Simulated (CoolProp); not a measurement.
A single-stage vapour-compression cycle with the fluid: evaporating at 212.15 K (dew point), condensing at 242.15 K (bubble point), superheat 8 K, subcooling 5 K, compressor efficiency 0.85, no pressure losses. The same conditions are run with several fluids, on thermodynamics alone (safety and materials aside).

Computed with CoolProp (reference Helmholtz-energy equation of state of each fluid (nitrous oxide: Lemmon 2006; ethylene: Smukala 2000; R143a: Lemmon and Jacobsen 2000; hydrogen chloride: Thol 2018; CHF3 (R23): Penoncello 2003; R410A: Lemmon 2003)). Blends and air are pseudo-pure fits.

**Question.** Rank nitrous oxide, ethylene, R143a, hydrogen chloride, CHF3 (R23), R410A by cooling COP, highest first.

**Answer.** R143a (5.48), R410A (5.37), CHF3 (R23) (5.19), nitrous oxide (5.13), hydrogen chloride (5.09), ethylene (4.95)

```
fluid              pressure ratio  discharge temperature (K)  refrigerating effect (kJ/kg)  volumetric capacity (kJ/m³)
-----------------  --------------  -------------------------  ----------------------------  ---------------------------
nitrous oxide                3.10                      296.8                           303                         3190
ethylene                     2.59                      281.6                           352                         4440
R143a                        4.11                      270.1                           209                          496
hydrogen chloride            3.12                      315.9                           380                         2690
CHF3 (R23)                   3.27                      282.5                           194                         2380
R410A                        4.29                      286.5                           252                          622
```
